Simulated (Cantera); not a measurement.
What does this Cantera script print?

```python
import numpy as np
import cantera as ct

gas_names = """
    N2 CL2
""".split()
cond_names = """
    Li(L) LiCL(L)
""".split()


# ... load() reads the species with a 1 bar reference pressure and builds the phases ...
species = {s.name: s for s in load("nasa_gas.yaml", gas_names) + load("nasa_condensed.yaml", cond_names)}
T = 1575
g = {n: (s.thermo.h(T) - T * s.thermo.s(T)) / (ct.gas_constant * T * np.log(10)) for n, s in species.items()}
valid = cond_names  # the entries whose range holds T


def stable(la, lb):
    # potentials (over RT ln 10) of the two non-metals from log10 p(N2) and log10 p(CL2) in bar
    mu = {}
    mu["N"] = (g["N2"] + la) / 2
    mu["Cl"] = (g["CL2"] + lb) / 2
    cost = {}
    for n in valid:
        c = species[n].composition
        cost[n] = (g[n] - sum(c.get(e, 0) * m for e, m in mu.items())) / c["Li"]
    return min(cost, key=cost.get)


results = []
for lb in [0, -1.5, -3.1, -4.6, -6.2, -7.7, -9.2, -10.8, -12.3, -13.8, -15.4, -16.9, -18.5, -20]:
    row = [stable(la, lb) for la in [-10, -9.5, -9.1, -8.6, -8.2, -7.7, -7.3, -6.8, -6.4, -5.9, -5.5, -5, -4.5, -4.1, -3.6, -3.2, -2.7, -2.3, -1.8, -1.4, -0.9, -0.5, 0]]
    results.append(row)
    print(f"{lb:6.1f}  " + " ".join(f"{valid.index(n):x}" for n in row))
print("key: " + ", ".join(f"{i:x} {n}" for i, n in enumerate(valid)))
```

Output:

```
   0.0  1 1 1 1 1 1 1 1 1 1 1 1 1 1 1 1 1 1 1 1 1 1 1
  -1.5  1 1 1 1 1 1 1 1 1 1 1 1 1 1 1 1 1 1 1 1 1 1 1
  -3.1  1 1 1 1 1 1 1 1 1 1 1 1 1 1 1 1 1 1 1 1 1 1 1
  -4.6  1 1 1 1 1 1 1 1 1 1 1 1 1 1 1 1 1 1 1 1 1 1 1
  -6.2  1 1 1 1 1 1 1 1 1 1 1 1 1 1 1 1 1 1 1 1 1 1 1
  -7.7  1 1 1 1 1 1 1 1 1 1 1 1 1 1 1 1 1 1 1 1 1 1 1
  -9.2  1 1 1 1 1 1 1 1 1 1 1 1 1 1 1 1 1 1 1 1 1 1 1
 -10.8  1 1 1 1 1 1 1 1 1 1 1 1 1 1 1 1 1 1 1 1 1 1 1
 -12.3  1 1 1 1 1 1 1 1 1 1 1 1 1 1 1 1 1 1 1 1 1 1 1
 -13.8  1 1 1 1 1 1 1 1 1 1 1 1 1 1 1 1 1 1 1 1 1 1 1
 -15.4  1 1 1 1 1 1 1 1 1 1 1 1 1 1 1 1 1 1 1 1 1 1 1
 -16.9  1 1 1 1 1 1 1 1 1 1 1 1 1 1 1 1 1 1 1 1 1 1 1
 -18.5  1 1 1 1 1 1 1 1 1 1 1 1 1 1 1 1 1 1 1 1 1 1 1
 -20.0  0 0 0 0 0 0 0 0 0 0 0 0 0 0 0 0 0 0 0 0 0 0 0
key: 0 Li(L), 1 LiCL(L)
```

Source: NASA polynomial tables (part measured, part estimated), evaluated in Cantera.
